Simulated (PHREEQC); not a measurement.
**Reverse-osmosis permeate**

Synthetic water in mg/L, 68 °C, pH 6.36, pe 1.7:

```csv
constituent,mg/L
Na,1.6
K,0.411
Ca,0.982
Mg,0.0156
Cl,2.1
S(6) as SO4,3.39
Alkalinity as HCO3,0.226
Ba,0.0212
Si as SiO2,0.00524
Br,0.00133
B,0.00121
```

Valence states are taken as typed.

All values are PHREEQC results (ion-association model, phreeqc.dat), not measurements.

Each row changes one thing in this solution. No solid was allowed to form.

| case | HCO3- (mol/kgw) | CO2 (mol/kgw) | CaSO4 (mol/kgw) | NaSO4- (mol/kgw) | MgSO4 (mol/kgw) | KSO4- (mol/kgw) | SI of Barite (BaSO4) | SI of Quartz (SiO2) |
|---|---|---|---|---|---|---|---|---|
| as made | 3.81e-6 | 3.29e-6 | 1.75e-7 | 1.45e-8 | 1.19e-8 | 4.65e-9 | -1.79 | -3.63 |
| Ba from 0.0212 to 0.0106 mg/L | 3.81e-6 | 3.29e-6 | 1.75e-7 | 1.45e-8 | 1.19e-8 | 4.65e-9 | -2.09 | -3.63 |
| temperature from 68 to 40 °C at the same typed pH | 4.08e-6 | 3.47e-6 | 1.49e-7 | 1.26e-8 | 6.62e-9 | 3.12e-9 | -1.62 | -3.29 |
| Cl from 2.1 to 4.2 mg/L | 3.81e-6 | 3.28e-6 | 1.73e-7 | 1.44e-8 | 1.17e-8 | 4.63e-9 | -1.79 | -3.63 |
| pH from 6.36 to 7.36 at the same alkalinity | 3.30e-7 | 2.85e-8 | 1.75e-7 | 1.45e-8 | 1.18e-8 | 4.65e-9 | -1.79 | -3.64 |

Species that the database lacks are ignored. Constants without temperature data keep their 25 °C values here.
